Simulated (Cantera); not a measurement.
Feed: 1 mol C2F6, 0.089 mol CH4, at 2373 K and 2.50 mbar.

These are equilibrium values from Cantera (NASA tables, ideal gas, pure condensed phases), not measurements of a reactor. Candidate condensed phases: C, C6H6, C7H8, C8H18; 95 gas species. The feed counts by its element totals alone. Gases not in the tables: C2F6 and larger saturated fluorocarbons. Rates play no part.

Task: What is the equilibrium state?

Result: 
* **x(F)**: 0.619
* **x(CF2)**: 0.278
* **x(HF)**: 0.0777
* **x(CF)**: 0.0134
* **x(CF4)**: 0.00874
* **x(CF3)**: 0.00309
* **x(C3)**: 2.47e-5
* **x(C2F2)**: 1.65e-5
* **x(H)**: 1.44e-5
* **n(C(graphite))**: 0.701 mol
* **gas amount**: 4.580 mol
